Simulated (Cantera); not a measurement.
Predominance diagram of Sr at 1825 K against the partial pressures of O2 and F2 (log10, bar). Cantera with NASA thermochemical tables; ideal gases at 1 bar, condensed phases pure. Candidates: Sr(l), SrF2(l), SrO(s). Only these pure phases compete in this equilibrium. Not in the tables: the peroxide, oxide halides.

Problem. Which phase is stable at these pairs, and which metal-bearing vapour leads over it? (-7.5, -5.2); (-21, -12.2); (1, -5.2); (-17.6, -14); (-17.6, -8.8); (-4.1, -14); (-2.4, -5.2)

Solution. 
| log p(O2) | log p(F2) | phase | chief vapour | log p (bar) |
|---|---|---|---|---|
| -7.5 | -5.2 | SrF2(l) | SrF2 | -3.3 |
| -21 | -12.2 | SrF2(l) | SrF2 | -3.3 |
| 1 | -5.2 | SrF2(l) | SrF2 | -3.3 |
| -17.6 | -14 | SrF2(l) | SrF2 | -3.3 |
| -17.6 | -8.8 | SrF2(l) | SrF2 | -3.3 |
| -4.1 | -14 | SrF2(l) | SrF2 | -3.3 |
| -2.4 | -5.2 | SrF2(l) | SrF2 | -3.3 |
